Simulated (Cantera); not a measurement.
An adiabatic, constant-volume homogeneous reactor starts with C₂H₄ : O₂ : N₂ = 1 : 5.08 : 19.1 (molar parts), equivalence ratio 0.59, at 1250 K and 9.87 atm. Integrator tolerance rtol = 1e-08.

Cantera simulation using GRI-Mech 3.0 (53 species, 325 reactions); the numbers are that mechanism's predictions, not measurements. GRI-Mech 3.0 was tuned for natural gas; its chemistry of ethylene as a main component is partial and can be far from experiment.

```json
[
 {"quantity": "time of steepest temperature rise", "before": "0.297 ms", "after": "0.305 ms"},
 {"quantity": "temperature at 7.00 s", "before": "2757 K", "after": "2540 K"},
 {"quantity": "equilibrium temperature", "before": "2757 K", "after": "2540 K"},
 {"quantity": "x(C₂H₄) at 7.00 s", "before": "<1e-12 (gas-phase equilibrium <1e-12)", "after": "<1e-12 (gas-phase equilibrium <1e-12)"},
 {"quantity": "x(O₂) at 7.00 s", "before": "0.0726 (gas-phase equilibrium 0.0726)", "after": "0.0991 (gas-phase equilibrium 0.0991)"},
 {"quantity": "x(CH₂) at 7.00 s", "before": "<1e-12 (gas-phase equilibrium <1e-12)", "after": "<1e-12 (gas-phase equilibrium <1e-12)"},
 {"quantity": "x(C₂H₆) at 7.00 s", "before": "<1e-12 (gas-phase equilibrium <1e-12)", "after": "<1e-12 (gas-phase equilibrium <1e-12)"},
 {"quantity": "x(C₂H) at 7.00 s", "before": "<1e-12 (gas-phase equilibrium <1e-12)", "after": "<1e-12 (gas-phase equilibrium <1e-12)"}
]
```

### Question
What was changed between the two runs?
(A) pressure from 9.87 atm to 4.93 atm
(B) C2H4 1 to 0.79 parts
(C) initial temperature 1250 to 1050 K
(D) pressure from 9.87 atm to 0.987 atm

### Answer
B, C2H4 1 to 0.79 parts
